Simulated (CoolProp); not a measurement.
The fluid at 278.22 K and 0.123 MPa is throttled through a valve to 0.0296 MPa with no heat exchange. The same conditions are run with several fluids, on thermodynamics alone (safety and materials aside).

Computed with CoolProp (reference Helmholtz-energy equation of state of each fluid (ammonia: Gao 2020; R227EA: Lemmon 2016; R1123: Akasaka 2020; nitrogen: Span 2000)).

Rank ammonia, R227EA, R1123, nitrogen by temperature change (K), highest first.

nitrogen (-0.2), R1123 (-1.5), R227EA (-2.2), ammonia (-3.6)

```tsv
fluid	final density (kg/m³)
ammonia	0.222
R227EA	2.22
R1123	1.06
nitrogen	0.359
```
